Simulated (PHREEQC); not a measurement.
0.12 g of hydrous ferric oxide (600 m²/g; 0.2 weak and 0.005 strong sites per Fe, Dzombak-Morel constants, diffuse double layer) in 1 kg of water with 0.3 mol/kgw of an inert sodium salt and 0.44 mmol/kgw NaAsO2 and 0.019 mmol/kgw NaF, at 25 °C; the pH is set by adding NaOH or the inert anion's acid. The system is closed to oxygen. CO2 from the air is kept out. Precipitation was switched off in this run.

Base run: PHREEQC, ion-association model, wateq4f.dat. Each further column changes one thing. The table gives As sorbed (%).

```tsv
pH	base	no electrostatic term (-no_edl)	background salt from 0.3 to 0.03 mol/kgw	oxide from 0.12 to 0.6 g/kgw	0.00013 mol/kgw NiCl2 added
4	33.5	3.5	45.0	89.4	33.5
4.5	40.7	9.3	49.6	95.4	40.7
5	46.5	20.4	52.9	97.9	46.5
6	54.6	46.6	57.1	99.2	54.6
6.5	57.1	54.3	58.2	99.3	57.1
7	58.6	57.9	59.0	99.4	58.2
7.5	59.4	59.3	59.4	99.5	57.7
8	59.5	59.5	59.5	99.4	55.6
9	57.3	56.5	57.8	98.9	40.6
9.5	52.3	46.8	54.6	97.5	24.7
10	42.7	24.1	47.7	92.6	12.2
```

 In at least one series the solution becomes supersaturated in solids that the run did not let form, among them Ni(OH)2.
